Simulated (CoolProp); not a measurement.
A single-stage vapour-compression cycle with the fluid: evaporating at 291.15 K (dew point), condensing at 353.15 K (bubble point), superheat 5 K, subcooling 0 K, compressor efficiency 0.65, no pressure losses. The same conditions are run with several fluids, on thermodynamics alone (safety and materials aside).

The numbers come from the reference Helmholtz-energy equation of state of each fluid (n-hexane: Thol 2019; isohexane: Lemmon 2006; n-perfluorohexane: Gao 2022; CF3OCH3 (HFE-143m): Akasaka 2012; c-C4F8 (RC318): Platzer 1990; trans-2-butene: Lemmon 2005) in CoolProp. The equations of Platzer and Polt are older, rougher fits.

| fluid | cooling COP | pressure ratio | discharge temperature (K) | refrigerating effect (kJ/kg) | volumetric capacity (kJ/m³) |
|---|---|---|---|---|---|
| n-hexane | 2.26 | … | 356.8 | 231 | 121 |
| isohexane | 2.22 | 8.72 | 354.3 | 214 | 159 |
| n-perfluorohexane | 1.41 | 9.65 | 353.1 | … | 94.8 |
| CF3OCH3 (HFE-143m) | 1.77 | 4.76 | … | … | 1930 |
| c-C4F8 (RC318) | 1.40 | … | 353.1 | 37.6 | … |
| trans-2-butene | 2.22 | 5.33 | … | … | 1100 |

### Question
Some entries are withheld; supply them.

### Answer

- n-hexane, pressure ratio: 9.66
- n-perfluorohexane, refrigerating effect (kJ/kg): 31.6
- CF3OCH3 (HFE-143m), discharge temperature (K): 370.7
- CF3OCH3 (HFE-143m), refrigerating effect (kJ/kg): 89.3
- c-C4F8 (RC318), pressure ratio: 5.41
- c-C4F8 (RC318), volumetric capacity (kJ/m³): 825
- trans-2-butene, discharge temperature (K): 372.5
- trans-2-butene, refrigerating effect (kJ/kg): 243

The compression ends wet for: n-perfluorohexane; c-C4F8 (RC318).
